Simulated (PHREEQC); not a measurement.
Synthetic water in mmol/kgw, 70 °C, pH 6.22, pe 1.6: Na 0.442; K 0.162; Ca 0.516; Mg 0.00953; Cl 0.531; S(6) 0.174; Alkalinity (meq/kgw) 0.824; Li 0.000494; Sr 0.00659; Si 0.00247; Br 0.031; Ba 0.02; Mn(2) 0.0222.

Valence states are taken as typed.

All values are PHREEQC results (ion-association model, phreeqc.dat), not measurements.

```tsv
quantity	before	after
ionic strength (mol/kgw)	0.00242	0.00242
CO2 (mol/kgw)	0.000943	0.00497
HCO3- (mol/kgw)	0.000816	0.000819
Ca+2 (mol/kgw)	0.000498	0.000498
SO4-2 (mol/kgw)	0.000159	0.000159
Mn+2 (mol/kgw)	2.01e-5	2.02e-5
SI of Rhodochrosite (MnCO3)	-0.55	-1.27
SI of Barite (BaSO4)	+0.81	+0.81
```

Q: What was changed between the two runs?
(A) all concentrations times 3 at the same typed pH
(B) Li from 0.000494 to 0.00148 mmol/kgw
(C) pH from 6.22 to 5.5 at the same alkalinity
(D) K from 0.162 to 0.486 mmol/kgw

A: C, pH from 6.22 to 5.5 at the same alkalinity

Precipitation was switched off in this run. Some of these states are supersaturated (in Barite, for instance). Constants without temperature data keep their 25 °C values here.
